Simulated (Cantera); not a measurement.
A closed system holds: 1 mol CCl4, 0.052 mol H2, equilibrated at 1575 °C and 24.8 Torr.

These are equilibrium values from Cantera (NASA tables, ideal gas, pure condensed phases), not measurements of a reactor. Candidate condensed phases: C, C6H6, C7H8, C8H18; 91 gas species. Rates play no part.

Base state: Cl 0.825, Cl2 0.145, HCl 0.0298, C2Cl2 3.33e-5 (mole fractions); condensed: C(graphite).

Q: What changes in the equilibrium state with this change: H2 from 0.052 to 0.27 mol?

A: 
| species | before | after |
|---|---|---|
| Cl | 0.825 | 0.735 |
| HCl | 0.0298 | 0.150 |
| Cl2 | 0.145 | 0.115 |
| C2Cl2 | 3.33e-5 | 2.64e-5 |
| C(graphite), mol | 1.000 | 1.000 |

Q: What changes in the equilibrium state with this change: H2 from 0.052 to 1.4 mol?

A: 
| species | before | after |
|---|---|---|
| HCl | 0.0298 | 0.711 |
| Cl | 0.825 | 0.273 |
| Cl2 | 0.145 | 0.0159 |
| H2 | 6.42e-9 | 3.34e-5 |
| H | 2.34e-7 | 1.69e-5 |
| C2Cl2 | 3.33e-5 | 3.64e-6 |
| C(graphite), mol | 1.000 | 1.000 |
